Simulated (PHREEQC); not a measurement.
1 mol of Quartz (SiO2) reacts with 1 kg of water at 80 °C by the database's rate law, with 1.5 m² per mol, salt factor 1. Oxygen is held at 0.21 atm. The system is closed to CO2. Nothing may precipitate in this run.

Equilibrium calculation in PHREEQC: ion-association model, phreeqc.dat.

Q: Predict dissolved Si (mol/kgw) at time (s) = 1880000, 9380000, 1.88e7, 2.44e7.

A: 
```csv
time (s),dissolved Si (mol/kgw)
1880000,1.60e-5
9380000,7.53e-5
1.88e7,0.000139
2.44e7,0.000173
```

Away from 25 °C the constants follow the database's enthalpies or fits; those with neither stay at their 25 °C values.
